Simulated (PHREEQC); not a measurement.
Model water analysis in mg/L, 95 °C, pH 6.47, pe -1.1: Na 3810; K 171; Ca 979; Mg 1210; Cl 10300; S(6) as SO4 1150; Alkalinity as HCO3 20.7; Fe(2) 93.2; Ba 2.75; N(-3) as NH4 20.2; B 2.45.

Valence states are taken as typed.

Model: ion-association model, phreeqc.dat, run in PHREEQC.

Each row changes one thing in this solution. No solid was allowed to form.

```csv
case,ionic strength (mol/kgw),MgSO4 (mol/kgw),SO4-2 (mol/kgw),CaSO4 (mol/kgw),NaSO4- (mol/kgw),HCO3- (mol/kgw),SI of Siderite (FeCO3),SI of Gypsum (CaSO4:2H2O)
as made,0.381,0.00676,0.00356,0.000892,0.000814,0.000156,+0.10,-0.63
pH from 6.47 to 6.17 at the same alkalinity,0.381,0.00676,0.00356,0.000891,0.000814,0.000197,-0.10,-0.63
temperature from 95 to 60 °C at the same typed pH,0.385,0.00554,0.00440,0.00112,0.000960,0.000235,+0.18,-0.62
```

Some of these states are supersaturated (in Barite, Siderite, for instance). Constants without temperature data keep their 25 °C values here.
